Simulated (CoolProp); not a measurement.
Model: reference Helmholtz-energy equation of state, Akasaka 2012, in CoolProp.

Q: For CF3OCH3 (HFE-143m), give the phase and the speed of sound (m/s) at 388.8 K and 0.57 MPa; 395.2 K and 7.2 MPa; 305.6 K and 0.0117 MPa.

A: 
- 388.8 K and 0.57 MPa: gas; speed of sound 179
- 395.2 K and 7.2 MPa: supercritical; speed of sound 206
- 305.6 K and 0.0117 MPa: gas; speed of sound 167
